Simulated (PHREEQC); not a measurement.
Part of a PHREEQC output (ion-association model, phreeqc.dat) (species under 1e-09 mol/kgw left out):

```
Initial solution 1.

-----------------------------Solution composition------------------------------

	Elements           Molality       Moles

	Cl                6.800e-02   6.800e-02
	S(6)              2.900e-03   2.900e-03
	Zn                2.900e-03   2.900e-03

----------------------------Description of solution----------------------------

                                       pH  =   1.264      Charge balance
                                       pe  =   4.000
    Specific Conductance (µS/cm,  55°C)  = 42419
                        Density (g/cm³)  =   0.98733
                               Volume (L)  =   1.01582
                        Activity of water  =   0.998
                 Ionic strength (mol/kgw)  =   7.343e-02
                       Mass of water (kg)  =   1.000e+00
                 Total alkalinity (eq/kg)  =  -6.800e-02
                       Temperature (°C)  =  55.00
                  Electrical balance (eq)  =  -1.396e-15
 Percent error, 100*(Cat-|An|)/(Cat+|An|)  =  -0.00
                               Iterations  =   9
                                  Total H  = 1.110804e+02
                                  Total O  = 5.551782e+01

----------------------------Distribution of species----------------------------

                                               Log       Log       Log    mole V
   Species          Molality    Activity  Molality  Activity     Gamma  cm³/mol

   H+              6.559e-02   5.447e-02    -1.183    -1.264    -0.081      0.00
   H2O             5.551e+01   9.976e-01     1.744    -0.001     0.000     18.28
Cl            6.800e-02
   Cl-             6.740e-02   5.244e-02    -1.171    -1.280    -0.109     18.45
   ZnCl+           5.429e-04   4.239e-04    -3.265    -3.373    -0.107      6.50
   ZnCl2           2.554e-05   2.597e-05    -4.593    -4.585     0.007     61.01
   ZnCl3-          2.305e-06   1.800e-06    -5.637    -5.745    -0.107     18.35
   ZnCl4-2         1.486e-07   5.871e-08    -6.828    -7.231    -0.403    148.69
S(6)          2.900e-03
   HSO4-           2.412e-03   1.901e-03    -2.618    -2.721    -0.103     41.63
   SO4-2           4.434e-04   1.740e-04    -3.353    -3.759    -0.406     17.27
   ZnSO4           4.466e-05   4.543e-05    -4.350    -4.343     0.007     18.36
   Zn(SO4)2-2      1.349e-07   5.210e-08    -6.870    -7.283    -0.413      5.76
Zn            2.900e-03
   Zn+2            2.284e-03   9.027e-04    -2.641    -3.044    -0.403    -26.38
   ZnCl+           5.429e-04   4.239e-04    -3.265    -3.373    -0.107      6.50
   ZnSO4           4.466e-05   4.543e-05    -4.350    -4.343     0.007     18.36
   ZnCl2           2.554e-05   2.597e-05    -4.593    -4.585     0.007     61.01
   ZnCl3-          2.305e-06   1.800e-06    -5.637    -5.745    -0.107     18.35
   ZnCl4-2         1.486e-07   5.871e-08    -6.828    -7.231    -0.403    148.69
   Zn(SO4)2-2      1.349e-07   5.210e-08    -6.870    -7.283    -0.413      5.76

------------------------------Saturation indices-------------------------------

  Phase               SI** log IAP   log K(328 K,   1 atm)

  H2(g)           -10.66    -13.80   -3.14  H2
  H2O(g)           -0.81     -0.00    0.81  H2O
  O2(g)           -52.95    -55.99   -3.05  O2
  Zn(OH)2(e)      -12.02     -0.52   11.50  Zn(OH)2

**For a gas, SI = log10(fugacity). Fugacity = pressure * phi / 1 atm.
  For ideal gases, phi = 1.
```

Question: What share of the Zn does its main species hold, and what mean charge does dissolved Zn carry?

Answer: Zn+2 holds 79 % of the Zn; over all its species the charge per Zn is 1.76.

No solid was allowed to form. Away from 25 °C the constants follow the database's enthalpies or fits; those with neither stay at their 25 °C values. Rows of some solids may be left out of the saturation table. The pe isn't typed and stays at its default of 4, so the indices of metals, sulfur and redox gases mean little. Solids whose constants lack an enthalpy keep their 25 °C log K in the table.
